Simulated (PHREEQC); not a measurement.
Part of a PHREEQC output (ion-association model, phreeqc.dat) (species under 1e-09 mol/kgw left out):

```
Initial solution 1.

-----------------------------Solution composition------------------------------

	Elements           Molality       Moles

	C(4)              9.714e-06   9.714e-06  Equilibrium with CO2(g)
	F                 7.300e-03   7.300e-03
	K                 2.700e-03   2.700e-03
	Na                7.300e-03   7.300e-03
	P                 2.700e-03   2.700e-03

----------------------------Description of solution----------------------------

                                       pH  =   5.397      Charge balance
                                       pe  =   4.000
    Specific Conductance (µS/cm,  45°C)  = 1456
                        Density (g/cm³)  =   0.99078
                               Volume (L)  =   1.00999
                        Activity of water  =   1.000
                 Ionic strength (mol/kgw)  =   1.004e-02
                       Mass of water (kg)  =   1.000e+00
                 Total alkalinity (eq/kg)  =   5.741e-19
                       Total CO2 (mol/kg)  =   9.714e-06
                       Temperature (°C)  =  45.00
                  Electrical balance (eq)  =   2.028e-17
 Percent error, 100*(Cat-|An|)/(Cat+|An|)  =   0.00
                               Iterations  =   9
                                  Total H  = 1.110178e+02
                                  Total O  = 5.551704e+01

----------------------------Distribution of species----------------------------

                                               Log       Log       Log    mole V
   Species          Molality    Activity  Molality  Activity     Gamma  cm³/mol

   H+              4.399e-06   4.005e-06    -5.357    -5.397    -0.041      0.00
   OH-             1.123e-08   1.007e-08    -7.949    -7.997    -0.048     -3.68
   H2O             5.551e+01   9.997e-01     1.744    -0.000     0.000     18.19
C(4)          9.714e-06
   CO2             8.499e-06   8.518e-06    -5.071    -5.070     0.001     35.41
   HCO3-           1.211e-06   1.092e-06    -5.917    -5.962    -0.045     25.70
   NaHCO3          3.607e-09   3.615e-09    -8.443    -8.442     0.001      1.80
F             7.300e-03
   F-              7.216e-03   6.468e-03    -2.142    -2.189    -0.048     -1.33
   HF              5.634e-05   5.647e-05    -4.249    -4.248     0.001     13.21
   NaF             2.431e-05   2.436e-05    -4.614    -4.613     0.001      7.85
   HF2-            1.739e-06   1.562e-06    -5.760    -5.806    -0.047     22.66
K             2.700e-03
   K+              2.700e-03   2.421e-03    -2.569    -2.616    -0.047      9.56
   KHPO4-          2.142e-07   1.932e-07    -6.669    -6.714    -0.045     37.00
Na            7.300e-03
   Na+             7.275e-03   6.546e-03    -2.138    -2.184    -0.046     -0.57
   NaF             2.431e-05   2.436e-05    -4.614    -4.613     0.001      7.85
   NaHPO4-         5.792e-07   5.223e-07    -6.237    -6.282    -0.045     33.86
   NaHCO3          3.607e-09   3.615e-09    -8.443    -8.442     0.001      1.80
P             2.700e-03
   H2PO4-          2.635e-03   2.376e-03    -2.579    -2.624    -0.045     32.77
   HPO4-2          6.220e-05   4.092e-05    -4.206    -4.388    -0.182      6.07
   H3PO4           1.748e-06   1.752e-06    -5.758    -5.757     0.001     48.25
   NaHPO4-         5.792e-07   5.223e-07    -6.237    -6.282    -0.045     33.86
   KHPO4-          2.142e-07   1.932e-07    -6.669    -6.714    -0.045     37.00

------------------------------Saturation indices-------------------------------

  Phase               SI** log IAP   log K(318 K,   1 atm)

  CO2(g)           -3.40     -5.07   -1.67  CO2	 Pressure   0.0 atm, phi 1.000
  H2(g)           -18.89    -22.03   -3.13  H2
  H2O(g)           -1.03     -0.00    1.03  H2O
  O2(g)           -39.27    -42.28   -3.01  O2

**For a gas, SI = log10(fugacity). Fugacity = pressure * phi / 1 atm.
  For ideal gases, phi = 1.
```

Task: What share of the P does its main species hold, and what mean charge does dissolved P carry?

Result: H2PO4- holds 98 % of the P; over all its species the charge per P is -1.02.

Precipitation was switched off in this run. At this temperature some constants are extrapolated from 25 °C, and those without enthalpy data are left unchanged. Rows of some solids may be left out of the saturation table. The pe isn't typed and stays at its default of 4, so the indices of metals, sulfur and redox gases mean little. Solids whose constants lack an enthalpy keep their 25 °C log K in the table.
